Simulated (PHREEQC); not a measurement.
PHREEQC input (ion-association model, phreeqc.dat):

```
SOLUTION 1
  temp 80
  units mol/kgw
  pH 7 charge
  S(6) 0.011
  K 0.011
END
```

Output (species under 1e-12 mol/kgw left out):

```
Initial solution 1.

-----------------------------Solution composition------------------------------

	Elements           Molality       Moles

	K                 1.100e-02   1.100e-02
	S(6)              1.100e-02   1.100e-02

----------------------------Description of solution----------------------------

                                       pH  =   2.333      Charge balance
                                       pe  =   4.000
    Specific Conductance (µS/cm,  80°C)  = 8184
                        Density (g/cm³)  =   0.97283
                               Volume (L)  =   1.02947
                        Activity of water  =   1.000
                 Ionic strength (mol/kgw)  =   2.072e-02
                       Mass of water (kg)  =   1.000e+00
                 Total alkalinity (eq/kg)  =  -1.100e-02
                       Temperature (°C)  =  80.00
                  Electrical balance (eq)  =  -1.549e-14
 Percent error, 100*(Cat-|An|)/(Cat+|An|)  =  -0.00
                               Iterations  =   8
                                  Total H  = 1.110234e+02
                                  Total O  = 5.555022e+01

----------------------------Distribution of species----------------------------

                                               Log       Log       Log    mole V
   Species          Molality    Activity  Molality  Activity     Gamma  cm³/mol

   H+              5.293e-03   4.641e-03    -2.276    -2.333    -0.057      0.00
   OH-             6.527e-11   5.552e-11   -10.185   -10.256    -0.070     -4.46
   H2O             5.551e+01   9.995e-01     1.744    -0.000     0.000     18.54
K             1.100e-02
   K+              1.056e-02   8.993e-03    -1.976    -2.046    -0.070     10.07
   KSO4-           4.353e-04   3.747e-04    -3.361    -3.426    -0.065     34.05
S(6)          1.100e-02
   HSO4-           5.707e-03   4.876e-03    -2.244    -2.312    -0.068     41.44
   SO4-2           4.858e-03   2.637e-03    -2.314    -2.579    -0.265     15.68
   KSO4-           4.353e-04   3.747e-04    -3.361    -3.426    -0.065     34.05

------------------------------Saturation indices-------------------------------

  Phase               SI** log IAP   log K(353 K,   1 atm)

  H2(g)           -12.89    -16.02   -3.13  H2
  H2O(g)           -0.33     -0.00    0.33  H2O
  O2(g)           -42.25    -45.36   -3.11  O2

**For a gas, SI = log10(fugacity). Fugacity = pressure * phi / 1 atm.
  For ideal gases, phi = 1.
```

This is a speciation only: nothing precipitates in the calculation. Species that the database lacks are ignored. At this temperature some constants are extrapolated from 25 °C, and those without enthalpy data are left unchanged. Rows of some solids may be left out of the saturation table. The pe isn't typed and stays at its default of 4, so the indices of metals, sulfur and redox gases mean little. Solids whose constants lack an enthalpy keep their 25 °C log K in the table.
